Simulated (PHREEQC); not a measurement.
PHREEQC input (ion-association model, phreeqc.dat):

```
SOLUTION 1
  temp 85
  units mol/kgw
  pH 7 charge
  Na 0.13
  Si 0.001
  K 0.0034
  C(4) 0.0007
END
```

Output (species under 1e-10 mol/kgw left out):

```
Initial solution 1.

-----------------------------Solution composition------------------------------

	Elements           Molality       Moles

	C(4)              7.000e-04   7.000e-04
	K                 3.400e-03   3.400e-03
	Na                1.300e-01   1.300e-01
	Si                1.000e-03   1.000e-03

----------------------------Description of solution----------------------------

                                       pH  =  11.465      Charge balance
                                       pe  =   4.000
    Specific Conductance (µS/cm,  85°C)  = 69304
                        Density (g/cm³)  =   0.97431
                               Volume (L)  =   1.03199
                        Activity of water  =   0.995
                 Ionic strength (mol/kgw)  =   1.333e-01
                       Mass of water (kg)  =   1.000e+00
                 Total alkalinity (eq/kg)  =   1.334e-01
                       Total CO2 (mol/kg)  =   7.000e-04
                       Temperature (°C)  =  85.00
                  Electrical balance (eq)  =  -1.199e-14
 Percent error, 100*(Cat-|An|)/(Cat+|An|)  =  -0.00
                               Iterations  =  10
                                  Total H  = 1.111456e+02
                                  Total O  = 5.564290e+01

----------------------------Distribution of species----------------------------

                                               Log       Log       Log    mole V
   Species          Molality    Activity  Molality  Activity     Gamma  cm³/mol

   OH-             1.306e-01   9.304e-02    -0.884    -1.031    -0.147     -4.21
   H2O             5.551e+01   9.955e-01     1.744    -0.002     0.000     18.60
C(4)          7.000e-04
   NaCO3-          6.314e-04   4.665e-04    -3.200    -3.331    -0.131     -0.02
   CO3-2           6.729e-05   2.100e-05    -4.172    -4.678    -0.506     -8.25
   HCO3-           1.295e-06   9.680e-07    -5.888    -6.014    -0.126     26.13
   NaHCO3          3.822e-08   3.941e-08    -7.418    -7.404     0.013      1.80
K             3.400e-03
   K+              3.400e-03   2.434e-03    -2.469    -2.614    -0.145     10.37
Na            1.300e-01
   Na+             1.294e-01   9.607e-02    -0.888    -1.017    -0.129      0.58
   NaCO3-          6.314e-04   4.665e-04    -3.200    -3.331    -0.131     -0.02
   NaHCO3          3.822e-08   3.941e-08    -7.418    -7.404     0.013      1.80
O(0)          4.130e-08
   O2              2.065e-08   2.130e-08    -7.685    -7.672     0.013     33.36
Si            1.000e-03
   H3SiO4-         5.818e-04   4.204e-04    -3.235    -3.376    -0.141     27.71
   H2SiO4-2        4.160e-04   1.298e-04    -3.381    -3.887    -0.506     (0)
   H4SiO4          2.196e-06   2.264e-06    -5.658    -5.645     0.013     49.23

------------------------------Saturation indices-------------------------------

  Phase               SI** log IAP   log K(358 K,   1 atm)

  Chalcedony       -2.67     -5.64   -2.97  SiO2
  CO2(g)           -9.20    -11.12   -1.92  CO2
  H2(g)           -31.17    -34.30   -3.12  H2
  H2O(g)           -0.25     -0.00    0.25  H2O
  O2(g)            -4.56     -7.67   -3.11  O2
  Quartz           -2.40     -5.64   -3.24  SiO2
  SiO2(a)          -3.34     -5.64   -2.30  SiO2

**For a gas, SI = log10(fugacity). Fugacity = pressure * phi / 1 atm.
  For ideal gases, phi = 1.
```

This is a speciation only: nothing precipitates in the calculation. At this temperature some constants are extrapolated from 25 °C, and those without enthalpy data are left unchanged. Rows of some solids may be left out of the saturation table. The pe isn't typed and stays at its default of 4, so the indices of metals, sulfur and redox gases mean little. Solids whose constants lack an enthalpy keep their 25 °C log K in the table.
